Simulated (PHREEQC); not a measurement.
Make-up at 20 °C and 500 atm: 0.008 mol KHCO3, 6.5e-06 mol Na2HPO4 and 0.00013 mol NaCl per kg of water. Closed to the air; pH follows from the charge balance.

Model: ion-association model, phreeqc.dat, run in PHREEQC.

No solid was allowed to form.

Problem. Order these P species by the share of P that they hold, largest first: HPO4-2, KHPO4-, H2PO4-.

Solution. HPO4-2 (93 %), H2PO4- (6.2 %), KHPO4- (0.68 %)

The pH is 8.06 and the ionic strength 0.00823 mol/kgw. Under pressure, the constants of complexes without a molar volume in the database are unreliable.
